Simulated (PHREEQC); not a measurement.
PHREEQC input (ion-association model, wateq4f.dat):

```
SOLUTION_SPECIES
  PO4-3 + 3H+ = H3PO4  # constants of phreeqc.dat
    -log_k 21.721
    -delta_h -10.1 kJ
SOLUTION 1
  temp 25
  units mol/kgw
  pH 7 charge
  P 0.0013
  K 0.0013
  B 0.004
  Na 0.002
END
```

Output (species under 1e-08 mol/kgw left out):

```
Initial solution 1.

-----------------------------Solution composition------------------------------

	Elements           Molality       Moles

	B                 4.000e-03   4.000e-03
	K                 1.300e-03   1.300e-03
	Na                2.000e-03   2.000e-03
	P                 1.300e-03   1.300e-03

----------------------------Description of solution----------------------------

                                       pH  =   8.563      Charge balance
                                       pe  =   4.000
                        Activity of water  =   1.000
                 Ionic strength (mol/kgw)  =   4.544e-03
                       Mass of water (kg)  =   1.000e+00
                 Total alkalinity (eq/kg)  =   2.000e-03
                       Temperature (°C)  =  25.00
                  Electrical balance (eq)  =  -7.640e-18
 Percent error, 100*(Cat-|An|)/(Cat+|An|)  =  -0.00
                               Iterations  =   8
                                  Total H  = 1.110250e+02
                                  Total O  = 5.552342e+01

----------------------------Distribution of species----------------------------

                                               Log       Log       Log    mole V
   Species          Molality    Activity  Molality  Activity     Gamma  cm³/mol

   OH-             3.939e-06   3.660e-06    -5.405    -5.436    -0.032     (0)
   H2O             5.551e+01   9.999e-01     1.744    -0.000     0.000     18.07
B             4.000e-03
   H3BO3           3.260e-03   3.263e-03    -2.487    -2.486     0.000     (0)
   H2BO3-          7.402e-04   6.867e-04    -3.131    -3.163    -0.033     (0)
K             1.300e-03
   K+              1.298e-03   1.206e-03    -2.887    -2.919    -0.032     (0)
   KHPO4-          2.371e-06   2.209e-06    -5.625    -5.656    -0.031     (0)
Na            2.000e-03
   Na+             1.996e-03   1.858e-03    -2.700    -2.731    -0.031     (0)
   NaHPO4-         3.652e-06   3.403e-06    -5.437    -5.468    -0.031     (0)
P             1.300e-03
   HPO4-2          1.249e-03   9.394e-04    -2.903    -3.027    -0.124     (0)
   H2PO4-          4.441e-05   4.137e-05    -4.353    -4.383    -0.031     (0)
   NaHPO4-         3.652e-06   3.403e-06    -5.437    -5.468    -0.031     (0)
   KHPO4-          2.371e-06   2.209e-06    -5.625    -5.656    -0.031     (0)
   PO4-3           2.941e-07   1.549e-07    -6.531    -6.810    -0.279     (0)

------------------------------Saturation indices-------------------------------

  Phase               SI** log IAP   log K(298 K,   1 atm)

  H2(g)           -25.13    -28.28   -3.15  H2
  H2O(g)           -1.51     -0.00    1.51  H2O
  O2(g)           -32.94    -35.83   -2.89  O2

**For a gas, SI = log10(fugacity). Fugacity = pressure * phi / 1 atm.
  For ideal gases, phi = 1.
```

Precipitation was switched off in this run. H3PO4, which wateq4f.dat lacks, is added to it with the constant of phreeqc.dat. Rows of some solids may be left out of the saturation table. The pe isn't typed and stays at its default of 4, so the indices of metals, sulfur and redox gases mean little.
